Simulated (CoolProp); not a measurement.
The fluid at 435 K and 7.39 MPa (stagnation) flows isentropically through a choked orifice. The same conditions are run with several fluids, on thermodynamics alone (safety and materials aside).

Model: reference Helmholtz-energy equation of state of each fluid (R1234ze(Z): Akasaka 2019; R152A: Outcalt 1996; dry air: Lemmon 2000; trans-2-butene: Lemmon 2005; R142b: Lemmon 2006), in CoolProp. Blends and air are pseudo-pure fits.

Question: Rank R1234ze(Z), R152A, dry air, trans-2-butene, R142b by throat to inlet pressure ratio, highest first.

Answer: R152A (0.630), R142b (0.600), dry air (0.521), trans-2-butene (0.495), R1234ze(Z) (0.454)

```tsv
fluid	mass flux (kg/(m² s))	throat temperature (K)
R1234ze(Z)	67700	420.4
R152A	26100	403.5
dry air	14400	360.5
trans-2-butene	48600	422.9
R142b	48400	415.3
```
